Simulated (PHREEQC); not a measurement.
1.4 mol of Pyrite (FeS2) reacts with 1 kg of water holding 3.8 mmol/kgw H2SO4 at 25 °C by the database's rate law, with log area 0.6 (m² per mol), exponents 0.67, 0.5 (O2) and -0.11 (H+). Oxygen is held at 0.21 atm. The system is closed to CO2. The run lets Fe(OH)3(a) precipitate or redissolve, and no other solid.

Model: ion-association model, phreeqc.dat, run in PHREEQC.

```json
[
 {"time (s)": "100000", "pH": "2.22", "dissolved Fe (mol/kgw)": "0.000102", "dissolved S (mol/kgw)": "0.00400"},
 {"time (s)": "158000", "pH": "2.22", "dissolved Fe (mol/kgw)": "0.000162", "dissolved S (mol/kgw)": "0.00412"},
 {"time (s)": "251000", "pH": "2.22", "dissolved Fe (mol/kgw)": "0.000257", "dissolved S (mol/kgw)": "0.00431"},
 {"time (s)": "398000", "pH": "2.21", "dissolved Fe (mol/kgw)": "0.000407", "dissolved S (mol/kgw)": "0.00461"},
 {"time (s)": "631000", "pH": "2.20", "dissolved Fe (mol/kgw)": "0.000644", "dissolved S (mol/kgw)": "0.00509"},
 {"time (s)": "1000000", "pH": "2.19", "dissolved Fe (mol/kgw)": "0.00102", "dissolved S (mol/kgw)": "0.00584"},
 {"time (s)": "1580000", "pH": "2.17", "dissolved Fe (mol/kgw)": "0.00160", "dissolved S (mol/kgw)": "0.00701"},
 {"time (s)": "2510000", "pH": "2.14", "dissolved Fe (mol/kgw)": "0.00254", "dissolved S (mol/kgw)": "0.00887"},
 {"time (s)": "3980000", "pH": "2.10", "dissolved Fe (mol/kgw)": "0.00399", "dissolved S (mol/kgw)": "0.0118"},
 {"time (s)": "6310000", "pH": "2.05", "dissolved Fe (mol/kgw)": "0.00627", "dissolved S (mol/kgw)": "0.0163"},
 {"time (s)": "1.00e7", "pH": "1.98", "dissolved Fe (mol/kgw)": "0.00981", "dissolved S (mol/kgw)": "0.0234"},
 {"time (s)": "1.58e7", "pH": "1.90", "dissolved Fe (mol/kgw)": "0.0152", "dissolved S (mol/kgw)": "0.0343"},
 {"time (s)": "2.51e7", "pH": "1.81", "dissolved Fe (mol/kgw)": "0.0237", "dissolved S (mol/kgw)": "0.0512"},
 {"time (s)": "3.98e7", "pH": "1.71", "dissolved Fe (mol/kgw)": "0.0367", "dissolved S (mol/kgw)": "0.0771"},
 {"time (s)": "6.31e7", "pH": "1.61", "dissolved Fe (mol/kgw)": "0.0564", "dissolved S (mol/kgw)": "0.117"},
 {"time (s)": "1.00e8", "pH": "1.51", "dissolved Fe (mol/kgw)": "0.0862", "dissolved S (mol/kgw)": "0.176"}
]
```
